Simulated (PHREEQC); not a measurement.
Model water analysis in mmol/kgw, 25 °C, pH 2.54, pe 10.3:

| constituent | mmol/kgw |
|---|---|
| Na | 1.3 |
| K | 3.2 |
| Ca | 12 |
| Mg | 1.56 |
| Cl | 3.42 |
| S(6) | 16.4 |
| Ba | 0.02 |

Valence states are taken as typed.

Computed with PHREEQC (ion-association model, wateq4f.dat).

This is a speciation only: nothing precipitates in the calculation.

Q: What ionic strength, charge-balance error does the model give?

A: ionic strength 0.0452 mol/kgw; charge-balance error 1.0 %.

Q: In which forms is Na present?

A: Na+ 98 %, NaSO4- 2.4 % of the Na.

Examples of supersaturated solids here: Barite. Others may be too. Species that the database lacks are ignored.
